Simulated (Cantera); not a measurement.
An adiabatic, constant-pressure homogeneous reactor starts with CH4 : CO : O2 : N2 : H2O = 1 : 0.63 : 4.37 : 16.4 : 2.7 (molar parts), equivalence ratio 0.53, at 1498 K and 310000 Pa. Integrator tolerance rtol = 1e-08.

Model: GRI-Mech 3.0 (53 species, 325 reactions), integrated in Cantera.

### Question
What does this change do: pressure from 310000 Pa to 800000 Pa?

### Answer
```tsv
quantity	before	after
time of steepest temperature rise	0.442 ms	0.209 ms
temperature at 10.0 s	2386 K	2402 K
equilibrium temperature	2386 K	2402 K
x(CH4) at 10.0 s	<1e-12 (gas-phase equilibrium <1e-12)	<1e-12 (gas-phase equilibrium <1e-12)
x(CO) at 10.0 s	0.00254 (gas-phase equilibrium 0.00254)	0.00176 (gas-phase equilibrium 0.00176)
x(O2) at 10.0 s	0.0767 (gas-phase equilibrium 0.0767)	0.0766 (gas-phase equilibrium 0.0766)
x(HO2) at 10.0 s	8.85e-6 (gas-phase equilibrium 8.85e-6)	1.18e-5 (gas-phase equilibrium 1.18e-5)
x(CH2CO) at 10.0 s	<1e-12 (gas-phase equilibrium <1e-12)	<1e-12 (gas-phase equilibrium <1e-12)
x(H2O2) at 10.0 s	4.88e-7 (gas-phase equilibrium 4.88e-7)	8.18e-7 (gas-phase equilibrium 8.18e-7)
x(C2H4) at 10.0 s	<1e-12 (gas-phase equilibrium <1e-12)	<1e-12 (gas-phase equilibrium <1e-12)
```

### Question
What does this change do: N2 16.4 to 44 parts?

### Answer
```
quantity                                                            before                                      after
---------------------------------  ---------------------------------------  -----------------------------------------
time of steepest temperature rise                                 0.442 ms                                   0.885 ms
temperature at 10.0 s                                               2386 K                                     1984 K
equilibrium temperature                                             2386 K                                     1984 K
x(CH4) at 10.0 s                     <1e-12 (gas-phase equilibrium <1e-12)      <1e-12 (gas-phase equilibrium <1e-12)
x(CO) at 10.0 s                    0.00254 (gas-phase equilibrium 0.00254)  0.000106 (gas-phase equilibrium 0.000106)
x(O2) at 10.0 s                      0.0767 (gas-phase equilibrium 0.0767)      0.0374 (gas-phase equilibrium 0.0374)
x(HO2) at 10.0 s                   8.85e-6 (gas-phase equilibrium 8.85e-6)    9.15e-7 (gas-phase equilibrium 9.15e-7)
x(CH2CO) at 10.0 s                   <1e-12 (gas-phase equilibrium <1e-12)      <1e-12 (gas-phase equilibrium <1e-12)
x(H2O2) at 10.0 s                  4.88e-7 (gas-phase equilibrium 4.88e-7)    5.36e-8 (gas-phase equilibrium 5.36e-8)
x(C2H4) at 10.0 s                    <1e-12 (gas-phase equilibrium <1e-12)      <1e-12 (gas-phase equilibrium <1e-12)
```
